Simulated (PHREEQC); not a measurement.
Consider water at 4.5 °C with 0.03 mol SrCl2, 0.049 mol Na2SO4 and 7.2e-05 mol MgSO4 per kg of water. Closed to the air; pH follows from the charge balance.

Computed with PHREEQC (ion-association model, phreeqc.dat).

Problem. The ionic strength comes out as 0.187 mol/kgw. What activity coefficients do Sr+2, NaSO4-, SO4-2, Cl-, Mg+2 get?

Solution. Sr+2 0.34, NaSO4- 0.76, SO4-2 0.31, Cl- 0.73, Mg+2 0.36.

This is a speciation only: nothing precipitates in the calculation. Examples of supersaturated solids here: Celestite. Others may be too. Complexes and solids missing from the database can't appear. Away from 25 °C the constants follow the database's enthalpies or fits; those with neither stay at their 25 °C values.
